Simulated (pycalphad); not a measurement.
Phase fractions of Al-8.92Si-0.32C (at.%)

Computed with pycalphad from the COST 507 light-alloy database (1999), at 1 atm. The data set is of 1999 and partly superseded. Amounts are mole fractions of atoms.

```tsv
T (K)	liquid	AL4C3	AL8SIC7	AL4SIC4	fcc	diamond (Si)
1850	1.000	-	-	-	-	-
1800	1.000	trace	-	-	-	-
1750	0.997	0.003	-	-	-	-
1700	0.995	0.005	-	-	-	-
1650	0.994	0.006	-	-	-	-
1600	0.993	0.007	-	-	-	-
1550	0.993	0.007	-	-	-	-
1500	0.993	-	0.007	-	-	-
1450	0.993	-	0.007	-	-	-
1400	0.993	-	0.007	-	-	-
1350	0.993	-	0.007	-	-	-
1300	0.993	-	0.007	-	-	-
1250	0.993	-	0.007	-	-	-
1200	0.993	-	0.007	-	-	-
1150	0.993	-	0.007	-	-	-
1100	0.993	-	0.007	-	-	-
1050	0.993	-	0.007	-	-	-
1000	0.993	-	0.007	-	-	-
950	0.993	-	0.007	-	-	-
900	0.993	-	-	0.007	-	-
850	-	-	-	0.007	0.918	0.075
800	-	-	-	0.007	0.913	0.079
750	-	-	-	0.007	0.910	0.083
700	-	-	-	0.007	0.908	0.085
650	-	-	0.007	-	0.906	0.087
600	-	-	0.007	-	0.905	0.088
550	-	-	0.007	-	0.904	0.088
500	-	-	0.007	-	0.904	0.089
```

Database names, with the compositions (at.%) that they take in these runs: AL4C3: Al 57 C 43; AL8SIC7: Al 50 C 44 Si 6; AL4SIC4: Al 44 C 44 Si 11.
